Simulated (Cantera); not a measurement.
Charge: 1 mol Ti(NMe2)4, 0.076 mol O2, at 1625 °C and 7.50 Torr.

Method: chemical equilibrium by Gibbs-energy minimisation in Cantera with the NASA 1993 tables (ideal gas, pure condensed phases). Candidate condensed phases: C, C6H6, C7H8, C8H18, H2O, Ti, TiC, TiN, TiO, TiO2, Ti2O3, Ti3O5, Ti4O7; 139 gas species. The feed counts by its element totals alone. TiC: taken at fixed stoichiometry. Kinetics and transport are ignored.

Base state: H2 0.839, N2 0.139, CO 0.0107, H 0.00716, HCN 0.00330, C2H2 (acetylene) 0.000316, HNC 0.000154 (mole fractions); condensed: C(graphite) + TiC(s).

Question: What changes in the equilibrium state with this change: O2 from 0.076 to 14 mol?

Answer: 
| species | before | after |
|---|---|---|
| H2O | 1.62e-8 | 0.516 |
| CO2 | <1e-9 | 0.297 |
| N2 | 0.139 | 0.0906 |
| H2 | 0.839 | 0.0270 |
| CO | 0.0107 | 0.0654 |
| HCN | 0.00330 | <1e-9 |
| OH | <1e-9 | 0.00201 |
| O2 | <1e-9 | 0.000598 |
| C(graphite), mol | 6.79 | 0 |
| TiC(s), mol | 1.00 | 0 |
| TiO2(rutile), mol | 0 | 1.000 |

Question: What changes in the equilibrium state with this change: temperature from 1625 °C to 902 °C?

Answer: 
```
species             before    after
----------------  --------  -------
H2                   0.839    0.879
N2                   0.139    0.110
CO                  0.0107   0.0111
H                  0.00716  1.15e-6
C2H2 (acetylene)  0.000316  5.60e-8
HNC               0.000154  7.66e-8
HCN                0.00330  1.75e-5
C(graphite), mol      6.79     7.85
TiC(s), mol           1.00        0
TiN(s), mol              0     1.00
```
TiN: taken at fixed stoichiometry.

Question: What changes in the equilibrium state with this change: Ti(NMe2)4 replaced by Ti(OiPr)4?

Answer: 
| species | before | after |
|---|---|---|
| H2 | 0.839 | 0.765 |
| CO | 0.0107 | 0.228 |
| H | 0.00716 | 0.00684 |
| N2 | 0.139 | 0 |
| HCN | 0.00330 | 0 |
| HNC | 0.000154 | 0 |
| C2H2 (acetylene) | 0.000316 | 0.000288 |
| C(graphite), mol | 6.79 | 6.84 |
| TiC(s), mol | 1.00 | 1.00 |
